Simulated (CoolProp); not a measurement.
The fluid at 293.15 K and 1.52 MPa flows at 7.3 m/s in a round tube of 1 mm bore and 0.25 µm roughness, fully developed (64/Re and Nu = 3.66 if laminar; Colebrook and Gnielinski if turbulent). The same conditions are run with several fluids, on thermodynamics alone (safety and materials aside).

The numbers come from the reference Helmholtz-energy equation of state of each fluid (ethanol: Schroeder 2014; R236FA: Pan 2012; n-nonane: Lemmon 2006; R1234ze(E): Thol 2016; isobutane: Bücker 2006) in CoolProp.

| fluid | Reynolds number | Darcy friction factor | pressure drop (Pa/m) | heat-transfer coefficient (W/(m² K)) | mass flow (kg/h) |
|---|---|---|---|---|---|
| ethanol | ___ | ___ | 803000 | 8650 | ___ |
| R236FA | 32400 | 0.0238 | 875000 | 15100 | 28.5 |
| n-nonane | 7400 | 0.0338 | 648000 | 9300 | 14.8 |
| R1234ze(E) | ___ | ___ | 709000 | ___ | 24.4 |
| isobutane | 25100 | 0.0251 | ___ | 13700 | ___ |

Question: Fill in the missing entries.

Answer: 
- ethanol, Reynolds number: 4790
- ethanol, Darcy friction factor: 0.0381
- ethanol, mass flow (kg/h): 16.3
- R1234ze(E), Reynolds number: 42400
- R1234ze(E), Darcy friction factor: 0.0225
- R1234ze(E), heat-transfer coefficient (W/(m² K)): 16900
- isobutane, pressure drop (Pa/m): 374000
- isobutane, mass flow (kg/h): 11.5

Transport values come from each fluid's own correlations; those of R236FA, R1234ze(E) are estimates that may be off by 10 % or more.
